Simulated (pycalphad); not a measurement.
Computed with pycalphad from the COST 507 light-alloy database (1999), at 1 atm. The database dates from 1999; later assessments differ in places, in temperatures and in the compounds included. Phase fractions are per mole of atoms. Kinetics are ignored, which matters at the lower temperatures.

Q: Give the equilibrium state of Hf-0.09526B (wt.%) at 777 °C.

A: 
```
T = 1050.00 K, P = 101325 Pa, N = 1 mol of atoms
G = -62864 J/mol, H = 18837 J/mol, S = 77.81 J/(mol K)  (SER reference)
chemical potentials (J/mol): Hf -61166, B -170755
phase             fraction      x(Hf)       x(B)
HCP_A3              0.9696     0.9997    0.00029
BM                  0.0304     0.5000     0.5000
```

Q: Give the equilibrium state of Hf-0.09526B (wt.%) at 2077 °C.

A: bcc, fraction 0.851, with 0.02 B wt.%; liquid, fraction 0.149, with 0.53 B wt.%.

Database names, with the compositions (at.%) that they take in these runs: BM: Hf 50 B 50. HCP_A3 is hcp.
